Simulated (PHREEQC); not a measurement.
Part of a PHREEQC output (ion-association model, phreeqc.dat) (species under 1e-09 mol/kgw left out):

```
Initial solution 1.

-----------------------------Solution composition------------------------------

	Elements           Molality       Moles

	Cl                9.340e-02   9.340e-02
	Fe(2)             2.600e-02   2.600e-02
	Na                4.300e-03   4.300e-03
	S(6)              2.600e-02   2.600e-02

----------------------------Description of solution----------------------------

                                       pH  =   1.233      Charge balance
                                       pe  =   4.000
    Specific Conductance (µS/cm,  25°C)  = 29083
                        Density (g/cm³)  =   1.00244
                               Volume (L)  =   1.00500
                        Activity of water  =   0.996
                 Ionic strength (mol/kgw)  =   1.481e-01
                       Mass of water (kg)  =   1.000e+00
                 Total alkalinity (eq/kg)  =  -8.910e-02
                       Temperature (°C)  =  25.00
                  Electrical balance (eq)  =  -1.948e-14
 Percent error, 100*(Cat-|An|)/(Cat+|An|)  =  -0.00
                               Iterations  =   8
                                  Total H  = 1.111015e+02
                                  Total O  = 5.561022e+01

----------------------------Distribution of species----------------------------

                                               Log       Log       Log    mole V
   Species          Molality    Activity  Molality  Activity     Gamma  cm³/mol

   H+              7.219e-02   5.843e-02    -1.142    -1.233    -0.092      0.00
   H2O             5.551e+01   9.963e-01     1.744    -0.002     0.000     18.07
Cl            9.340e-02
   Cl-             9.247e-02   6.823e-02    -1.034    -1.166    -0.132     18.40
   FeCl+           9.303e-04   7.072e-04    -3.031    -3.150    -0.119     (0)
Fe(2)         2.600e-02
   Fe+2            2.099e-02   7.509e-03    -1.678    -2.124    -0.446    -21.35
   FeSO4           2.678e-03   2.771e-03    -2.572    -2.557     0.015     18.97
   FeHSO4+         1.400e-03   1.064e-03    -2.854    -2.973    -0.119     (0)
   FeCl+           9.303e-04   7.072e-04    -3.031    -3.150    -0.119     (0)
Na            4.300e-03
   Na+             4.256e-03   3.248e-03    -2.371    -2.488    -0.117     -1.01
   NaSO4-          4.419e-05   3.378e-05    -4.355    -4.471    -0.117     16.96
S(6)          2.600e-02
   HSO4-           1.551e-02   1.179e-02    -1.809    -1.928    -0.119     40.60
   SO4-2           6.369e-03   2.075e-03    -2.196    -2.683    -0.487     15.85
   FeSO4           2.678e-03   2.771e-03    -2.572    -2.557     0.015     18.97
   FeHSO4+         1.400e-03   1.064e-03    -2.854    -2.973    -0.119     (0)
   NaSO4-          4.419e-05   3.378e-05    -4.355    -4.471    -0.117     16.96

------------------------------Saturation indices-------------------------------

  Phase               SI** log IAP   log K(298 K,   1 atm)

  H2(g)           -10.52    -13.62   -3.10  H2
  H2O(g)           -1.50     -0.00    1.50  H2O
  Halite           -5.22     -3.65    1.57  NaCl
  Melanterite      -2.61     -4.82   -2.21  FeSO4:7H2O
  O2(g)           -62.26    -65.15   -2.89  O2

**For a gas, SI = log10(fugacity). Fugacity = pressure * phi / 1 atm.
  For ideal gases, phi = 1.
```

Question: What share of the S does its main species hold, and what mean charge does dissolved S carry?

Answer: HSO4- holds 60 % of the S; over all its species the charge per S is -1.03.

Precipitation was switched off in this run. Rows of some solids may be left out of the saturation table. The pe isn't typed and stays at its default of 4, so the indices of metals, sulfur and redox gases mean little.
